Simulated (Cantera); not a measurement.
# Dilute partial oxidation

An isothermal, constant-pressure homogeneous reactor starts with 1.35 % CH2O, 2.22 % O2, 96.4 % N2, equivalence ratio 0.61, at 1300 K and 3.20 bar.

Model: GRI-Mech 3.0 (53 species, 325 reactions), integrated in Cantera.

| t (s) | x CH2O | x O2 | x HO2 | x H2O2 | x CH3 | x NO |
|---|---|---|---|---|---|---|
| 1.00e-5 | 0.0135 | 0.0222 | 3.53e-6 | 5.33e-7 | <1e-12 | <1e-12 |
| 4.24e-5 | 0.0134 | 0.0221 | 2.65e-5 | 9.98e-6 | 1.21e-11 | <1e-12 |
| 0.000180 | 0.00717 | 0.0197 | 0.000338 | 0.000368 | 1.74e-9 | 2.09e-12 |
| 0.000763 | 4.37e-11 | 0.0118 | 8.58e-6 | 4.23e-7 | <1e-12 | 5.40e-7 |
| 0.00324 | <1e-12 | 0.00925 | 3.68e-6 | 1.39e-7 | <1e-12 | 6.83e-7 |
| 0.0137 | <1e-12 | 0.00872 | 5.18e-7 | 1.85e-8 | <1e-12 | 7.04e-7 |
| 0.0583 | <1e-12 | 0.00868 | 2.77e-8 | 1.71e-9 | <1e-12 | 7.21e-7 |
| 0.247 | <1e-12 | 0.00868 | 2.84e-9 | 2.69e-10 | <1e-12 | 7.31e-7 |
| 1.05 | <1e-12 | 0.00868 | 1.71e-9 | 1.27e-10 | <1e-12 | 7.33e-7 |
| 4.45 | <1e-12 | 0.00868 | 1.69e-9 | 1.23e-10 | <1e-12 | 7.33e-7 |
| 18.9 | <1e-12 | 0.00868 | 1.69e-9 | 1.23e-10 | <1e-12 | 7.33e-7 |
| 80.0 | <1e-12 | 0.00868 | 1.69e-9 | 1.23e-10 | <1e-12 | 7.35e-7 |
x: mole fraction; the columns are a selection and need not sum to one.

Equilibrium at this temperature and pressure: CH2O <1e-12, O2 0.00863, HO2 1.68e-9, H2O2 1.23e-10, CH3 <1e-12, NO 8.93e-5 (gas phase only).
